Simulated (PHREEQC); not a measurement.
Model water analysis in mg/kgw, 25 °C, pH 6.22, pe 10.9:

| constituent | mg/kgw |
|---|---|
| Na | 5190 |
| K | 101 |
| Ca | 1490 |
| Mg | 299 |
| Cl | 7500 |
| S(6) as SO4 | 5450 |
| Alkalinity as HCO3 | 18.3 |
| Cu(2) | 5.11 |
| N(5) as NO3 | 32.4 |
| Ba | 2.75 |
| B | 1.17 |

Cl is adjusted to close the charge balance.
Valence states are taken as typed.

Model: ion-association model, wateq4f.dat, run in PHREEQC.

Give the saturation index SI = log(IAP/K) of Magnesite (MgCO3), Chalcanthite (CuSO4:5H2O), Malachite (Cu2(OH)2CO3), Mirabilite (Na2SO4:10H2O), Antlerite (Cu3(OH)4SO4), Cu2(OH)3NO3 (Cu2(OH)3NO3), before anything precipitates. Which could form?

Magnesite -2.44; Chalcanthite -4.36; Malachite +0.01; Mirabilite -2.65; Antlerite -0.15; Cu2(OH)3NO3 -3.81. Supersaturated: Malachite. (pH 6.22.)

A positive SI says that a solid can form, not how fast.
